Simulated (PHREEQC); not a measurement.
A made-up water analysis in mmol/kgw, 25 °C, pH 7.21, pe 8.7:

| constituent | mmol/kgw |
|---|---|
| Na | 224 |
| K | 7.26 |
| Ca | 4.72 |
| Mg | 8.23 |
| Cl | 139 |
| S(6) | 58.6 |
| Alkalinity (meq/kgw) | 0.311 |
| Li | 0.131 |
| Sr | 1.26 |

Cl is adjusted to close the charge balance.
Valence states are taken as typed.

The numbers come from PHREEQC with the ion-association model, phreeqc.dat.

```csv
quantity,before,after
ionic strength (mol/kgw),0.287,0.301
MgSO4 (mol/kgw),0.00348,0.00664
CO2 (mol/kgw),2.67e-5,2.60e-5
NaCO3- (mol/kgw),6.12e-7,5.99e-7
SI of Gypsum (CaSO4:2H2O),-0.44,-0.47
SI of Celestite (SrSO4),+1.05,+1.03
```

Task: What was changed between the two runs?
(A) pH from 7.21 to 8.21 at the same alkalinity
(B) Mg from 8.23 to 16.5 mmol/kgw
(C) pH from 7.21 to 7.51 at the same alkalinity

Result: B, Mg from 8.23 to 16.5 mmol/kgw

This is a speciation only: nothing precipitates in the calculation. Some of these states are supersaturated (in Celestite, for instance).
